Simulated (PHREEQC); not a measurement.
Solution (15 °C): 21 mmol/kgw Pb(NO3)2, 7.5 mmol/kgw NaHCO3 and 0.068 mmol/kgw NaCl. Closed to the air; pH follows from the charge balance.

Equilibrium calculation in PHREEQC: ion-association model, phreeqc.dat.

Problem. Give the saturation index SI = log(IAP/K) of Cerussite (PbCO3), Pb(OH)2 (Pb(OH)2), before anything precipitates. Which could form?

Solution. Cerussite +3.25; Pb(OH)2 +1.06. Supersaturated: Cerussite, Pb(OH)2. (pH 5.90.)
